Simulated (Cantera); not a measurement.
## Reactions in the system N-O-V

Standard-state values (1 bar) from the NASA 1993 polynomials, evaluated with Cantera. Values are per mole of reaction as written; species without (g) are pure solids or liquids, kept so even where they would boil at 1 bar. VN, VO: taken at fixed stoichiometry.

VO₂(g) + VN ⇌ 2 VO + N(g)

```
T (K)  ΔH° (kJ)  ΔS° (J/K)  ΔG° (kJ)  log10 K
-----  --------  ---------  --------  -------
300        59.0      -70.9      80.2   -13.97
550        66.1      -53.5      95.5    -9.07
700        70.3      -46.8     103.0    -7.69
850        74.6      -41.2     109.6    -6.74
1000       79.3      -36.2     115.4    -6.03
1150       84.3      -31.5     120.5    -5.47
1300       89.8      -27.0     124.9    -5.02
1450       95.7      -22.7     128.6    -4.63
1600      101.9      -18.6     131.7    -4.30
1750      108.6      -14.6     134.2    -4.01
1900      115.8      -10.7     136.1    -3.74
```
